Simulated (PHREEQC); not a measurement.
Part of a PHREEQC output (ion-association model, wateq4f.dat) (species under 1e-09 mol/kgw left out):

```
Initial solution 1.

-----------------------------Solution composition------------------------------

	Elements           Molality       Moles

	F                 3.320e-01   3.320e-01
	N(-3)             1.280e-01   1.280e-01
	Si                2.700e-02   2.700e-02

----------------------------Description of solution----------------------------

                                       pH  =   3.023      Charge balance
                                       pe  =   4.000
                        Activity of water  =   0.995
                 Ionic strength (mol/kgw)  =   1.562e-01
                       Mass of water (kg)  =   1.000e+00
                 Total alkalinity (eq/kg)  =  -2.040e-01
                       Temperature (°C)  =  25.00
                  Electrical balance (eq)  =   0.000e+00
 Percent error, 100*(Cat-|An|)/(Cat+|An|)  =   0.00
                               Iterations  =  12
                                  Total H  = 1.116204e+02
                                  Total O  = 5.550622e+01

----------------------------Distribution of species----------------------------

                                               Log       Log       Log    mole V
   Species          Molality    Activity  Molality  Activity     Gamma  cm³/mol

   H+              1.176e-03   9.492e-04    -2.930    -3.023    -0.093      0.00
   H2O             5.551e+01   9.949e-01     1.744    -0.002     0.000     18.07
F             3.320e-01
   F-              6.060e-02   4.404e-02    -1.218    -1.356    -0.139     (0)
   HF              6.048e-02   6.270e-02    -1.218    -1.203     0.016     (0)
   SiF6-2          2.700e-02   8.759e-03    -1.569    -2.058    -0.489     (0)
   HF2-            1.458e-02   1.060e-02    -1.836    -1.975    -0.139     (0)
   H2F2            9.882e-03   1.024e-02    -2.005    -1.990     0.016     (0)
N(-3)         1.280e-01
   NH4+            1.280e-01   9.697e-02    -0.893    -1.013    -0.121     (0)
   NH3             5.822e-08   5.822e-08    -7.235    -7.235     0.000     (0)
Si            2.700e-02
   SiF6-2          2.700e-02   8.759e-03    -1.569    -2.058    -0.489     (0)

------------------------------Saturation indices-------------------------------

  Phase               SI** log IAP   log K(298 K,   1 atm)

  Chalcedony       -8.46    -12.01   -3.55  SiO2
  Cristobalite     -8.43    -12.01   -3.59  SiO2
  H2(g)           -14.05    -17.20   -3.15  H2
  H2O(g)           -1.51     -0.00    1.51  H2O
  NH3(g)           -9.00     -7.23    1.77  NH3
  O2(g)           -55.10    -57.99   -2.89  O2
  Quartz           -8.03    -12.01   -3.98  SiO2
  Silicagel        -9.00    -12.01   -3.02  SiO2
  SiO2(a)          -9.30    -12.01   -2.71  SiO2

**For a gas, SI = log10(fugacity). Fugacity = pressure * phi / 1 atm.
  For ideal gases, phi = 1.
```

Problem. What share of the F does its main species hold, and what mean charge does dissolved F carry?

Solution. SiF6-2 holds 49 % of the F; over all its species the charge per F is -0.39.

Precipitation was switched off in this run. Species that the database lacks are ignored. wateq4f.dat counts part of the HF as a dimer, H2F2, which phreeqc.dat doesn't know; its constant is uncertain. SiF6-2 is the database's only silicon fluoride. Rows of some solids may be left out of the saturation table. The pe isn't typed and stays at its default of 4, so the indices of metals, sulfur and redox gases mean little.
